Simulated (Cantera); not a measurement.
Input: 1 mol SiC, 0.012 mol CO₂, 36 mol N₂, at 0.0100 bar.

Method: chemical equilibrium by Gibbs-energy minimisation in Cantera with the NASA 1993 tables (ideal gas, pure condensed phases). Candidate condensed phases: C, Si, SiC, SiO₂, Si₂N₂O, Si₃N₄; 34 gas species. N₂ is the only nitrogen source here; it is nearly inert below about 1500 K, so the nitride shown seldom forms there in practice. Mutual solubility and eutectic melting of coexisting phases are not modelled. Kinetics and transport are ignored.

x: gas mole fraction; n: condensed amount in mol.

```
T (K)   x N₂      x CO     x SiO      x Si  n C(graphite)  n Si₂N₂O(s)  n Si₃N₄(s)  n SiC(s)
-----  -----  --------  --------  --------  -------------  -----------  ----------  --------
975     1.00   1.27e-9    <1e-12    <1e-12           1.01       0.0240       0.317         0
1050    1.00   2.36e-8    <1e-12    <1e-12           1.01       0.0240       0.317         0
1125    1.00   2.94e-7       [?]    <1e-12           1.01       0.0240       0.317         0
1200   1.000   2.67e-6       [?]    <1e-12           1.01       0.0239       0.317         0
1275   1.000   1.85e-5       [?]  1.67e-12           1.01       0.0233       0.318         0
1350   1.000  0.000104       [?]  6.29e-11           1.01       0.0203       0.320         0
1425   0.999  0.000555       [?]   1.25e-9              0      0.00396           0     0.992
1500   0.999  0.000550       [?]   2.87e-8              0      0.00364           0     0.992
1575   0.999  0.000581       [?]   4.13e-7              0            0     0.00194     0.991
1650   0.999  0.000501  0.000165   3.24e-6              0            0           0     0.994
1725   0.999  0.000507  0.000159   1.44e-5              0            0           0     0.994
```

**Question.** Some entries are withheld; supply them.

**Answer.** 
- 1125, x SiO: 2.60e-12
- 1200, x SiO: 1.29e-10
- 1275, x SiO: 3.98e-9
- 1350, x SiO: 8.37e-8
- 1425, x SiO: 1.64e-6
- 1500, x SiO: 1.51e-5
- 1575, x SiO: 8.57e-5
